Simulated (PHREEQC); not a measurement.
Model water analysis in mg/kgw, 20 °C, pH 7.94, pe 12.3: Na 36.1; K 18.4; Ca 346; Mg 34.1; Cl 117; S(6) as SO4 523; Alkalinity as HCO3 475; Br 3.52; Ba 2.75; B 0.369; Cu(2) 5.47.

Valence states are taken as typed.

All values are PHREEQC results (ion-association model, wateq4f.dat), not measurements.

No solid was allowed to form.

### Question
Order these C species by the share of C that they hold, largest first: MgHCO3+, HCO3-, CaCO3, CO2, CaHCO3+.

### Answer
HCO3- (90 %), CaHCO3+ (3.9 %), CO2 (2.1 %), CaCO3 (1.6 %), MgHCO3+ (0.63 %)

### Question
Order these Cu species by the share of Cu that they hold, largest first: Cu(CO3)2-2, CuCO3, Cu+2, Cu(OH)2, CuHCO3+.

### Answer
Cu(OH)2 (55 %), CuCO3 (40 %), Cu(CO3)2-2 (2.1 %), CuHCO3+ (1.2 %), Cu+2 (0.64 %)

The pH is 7.94 and the ionic strength 0.0298 mol/kgw. The solution is supersaturated, for example in Barite, Malachite, so a real one may precipitate; this is no full list. The database's constant for dissolved Cu(OH)2 is higher than later reviews accept.
